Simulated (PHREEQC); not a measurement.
0.011 g of hydrous ferric oxide (600 m²/g; 0.2 weak and 0.005 strong sites per Fe, Dzombak-Morel constants, diffuse double layer) in 1 kg of water with 0.05 mol/kgw of an inert sodium salt and 0.00088 mmol/kgw NaAsO2, at 25 °C; the pH is set by adding NaOH or the inert anion's acid. The system is closed to oxygen. No CO2 enters from the air. Nothing may precipitate in this run.

The series has 17 steps of pH, from 4 to 12.

Model: ion-association model, wateq4f.dat, run in PHREEQC.

Problem. Near which pH is half of the As sorbed, and on which side is more sorbed?

Solution. Near pH 9.6, with more sorbed at lower pH.

Species that the database lacks are ignored.
